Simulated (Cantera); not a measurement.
Mixture: 9.51 % CH4, 0.827 % H2, 14.9 % O2, 74.7 % N2, equivalence ratio 1.3, at 22.0 bar, adiabatic and at constant pressure. Ignition delay is the time to a rise of 400 K.

Detailed kinetics in Cantera: GRI-Mech 3.0 (53 species, 325 reactions). The pressure lies above the range GRI-Mech 3.0 was tuned for (to about 10 atm).

Problem. At T0 = 1300 K, what is the delay, and which 8 reactions control it most (d ln τ / d ln k, from doubling and halving each rate constant)?

Solution. The delay is 0.420 ms.
| reaction | d ln τ / d ln k | faster rate |
|---|---|---|
| 2 CH3 (+M) <=> C2H6 (+M) | 0.60 | lengthens it |
| CH3 + HO2 <=> CH3O + OH | -0.53 | shortens it |
| H + O2 <=> O + OH | -0.39 | shortens it |
| CH4 + OH <=> CH3 + H2O | 0.24 | lengthens it |
| 2 HO2 <=> H2O2 + O2 | 0.20 | lengthens it |
| CH3 + O2 <=> CH3O + O | -0.19 | shortens it |
| H + O2 + N2 <=> HO2 + N2 | -0.19 | shortens it |
| CH2O + O2 <=> HCO + HO2 | -0.17 | shortens it |
